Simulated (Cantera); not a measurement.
Mixture: C2H4 : O2 : N2 = 1 : 2 : 8.8 (molar parts), at 1.00 atm, adiabatic and at constant pressure. Ignition delay is the time to a rise of 400 K.

Detailed kinetics in Cantera: GRI-Mech 3.0 (53 species, 325 reactions). GRI-Mech 3.0 was tuned for natural gas; its chemistry of ethylene as a main component is partial and can be far from experiment.

Q: What does this change do: pressure from 1.00 atm to 0.464 atm?

A: 
```csv
quantity,before,after
delay at 1198 K,0.566 ms,0.567 ms
delay at 1273 K,0.147 ms,0.232 ms
delay at 1348 K,72.3 µs,0.134 ms
delay at 1423 K,45.1 µs,89.3 µs
delay at 1498 K,31.5 µs,64.3 µs
delay at 1573 K,23.5 µs,48.7 µs
delay at 1648 K,18.2 µs,38.3 µs
apparent activation energy between 1498 and 1648 K,75 kJ/mol,71 kJ/mol
```

Q: What does this change do: pressure from 1.00 atm to 9.87 atm?

A: 
```json
[
 {"quantity": "delay at 1198 K", "before": "0.566 ms", "after": "1.06 ms"},
 {"quantity": "delay at 1273 K", "before": "0.147 ms", "after": "0.176 ms"},
 {"quantity": "delay at 1348 K", "before": "72.3 µs", "after": "37.8 µs"},
 {"quantity": "delay at 1423 K", "before": "45.1 µs", "after": "11.5 µs"},
 {"quantity": "delay at 1498 K", "before": "31.5 µs", "after": "5.54 µs"},
 {"quantity": "delay at 1573 K", "before": "23.5 µs", "after": "3.42 µs"},
 {"quantity": "delay at 1648 K", "before": "18.2 µs", "after": "2.39 µs"},
 {"quantity": "apparent activation energy between 1498 and 1648 K", "before": "75 kJ/mol", "after": "110 kJ/mol"}
]
```

Q: What does this change do: N2 8.8 to 19 parts?

A: 
| quantity | before | after |
|---|---|---|
| delay at 1198 K | 0.566 ms | 0.677 ms |
| delay at 1273 K | 0.147 ms | 0.211 ms |
| delay at 1348 K | 72.3 µs | 0.116 ms |
| delay at 1423 K | 45.1 µs | 76.3 µs |
| delay at 1498 K | 31.5 µs | 54.9 µs |
| delay at 1573 K | 23.5 µs | 41.7 µs |
| delay at 1648 K | 18.2 µs | 32.9 µs |
| apparent activation energy between 1498 and 1648 K | 75 kJ/mol | 70 kJ/mol |
